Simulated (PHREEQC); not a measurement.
## Nickel, zinc or cadmium bath: an equilibrium model

Consider water at 25 °C with 22 mmol/kgw NiSO4, 30 mmol/kgw NaCl and 1.9 mmol/kgw NiCl2. Closed to the air; pH follows from the charge balance.

Computed with PHREEQC (ion-association model, wateq4f.dat).

Task: Give the saturation index SI = log(IAP/K) of Morenosite (NiSO4:7H2O), Halite (NaCl), Ni(OH)2 (Ni(OH)2), Mirabilite (Na2SO4:10H2O), before anything precipitates. Which could form?

Result: Morenosite -2.10; Halite -4.81; Ni(OH)2 -0.77; Mirabilite -4.43. All of them are undersaturated. (pH 6.11.)
